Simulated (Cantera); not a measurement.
Source: NASA polynomial tables (part measured, part estimated), evaluated in Cantera. Values are per mole of reaction as written; species without (g) are pure solids or liquids, kept so even where they would boil at 1 bar.

Task: Between 300 and 550 K, where is each reaction favourable under standard conditions?
- O₂(g) + 2 Mg → 2 MgO
- O₂(g) + 2 MgI₂ → 2 MgO + 2 I₂(g)
- Mg(g) + I₂ → MgI₂

Result: 
- O₂(g) + 2 Mg → 2 MgO: ΔG° is -1138 kJ at 300 K and -1084 kJ at 550 K; it stays negative (K > 1). ΔH° is -1202 kJ and ΔS° -215 J/K at 550 K.
- O₂(g) + 2 MgI₂ → 2 MgO + 2 I₂(g): ΔG° is -377 kJ at 300 K and -402 kJ at 550 K; it stays negative (K > 1). ΔH° is -351 kJ and ΔS° 94 J/K at 550 K.
- Mg(g) + I₂ → MgI₂: ΔG° is -474 kJ at 300 K and -432 kJ at 550 K; it stays negative (K > 1). ΔH° is -533 kJ and ΔS° -183 J/K at 550 K.
